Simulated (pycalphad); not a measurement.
Computed with pycalphad from the COST 507 light-alloy database (1999), at 1 atm. These are 1990s assessments: newer ones move some temperatures and phases.

### Question
Which phases does Al-4 at.% Sn hold at 577 °C, with what compositions and amounts?

### Answer
FCC_A1 with 0.20 at.% Sn and LIQUID with 46.0 at.% Sn. The lever rule gives (4 − 0.2)/(46.0 − 0.2) = 0.08 of LIQUID and 0.92 of FCC_A1.

### Question
Which phases does Al-50 at.% Sn hold at 452 °C, with what compositions and amounts?

### Answer
FCC_A1 with 0.09 at.% Sn and LIQUID with 81.9 at.% Sn. The lever rule gives (50 − 0.1)/(81.9 − 0.1) = 0.61 of LIQUID and 0.39 of FCC_A1.

### Question
Which phases does Al-79 at.% Sn hold at 348 °C, with what compositions and amounts?

### Answer
FCC_A1 with 0.03 at.% Sn and LIQUID with 92.8 at.% Sn. The lever rule gives (79 − 0.0)/(92.8 − 0.0) = 0.85 of LIQUID and 0.15 of FCC_A1.

### Question
Which phases does Al-7 at.% Sn hold at 264 °C, with what compositions and amounts?

### Answer
FCC_A1 with 0.01 at.% Sn and LIQUID with 97.0 at.% Sn. The lever rule gives (7 − 0.0)/(97.0 − 0.0) = 0.07 of LIQUID and 0.93 of FCC_A1.

FCC_A1 is fcc.
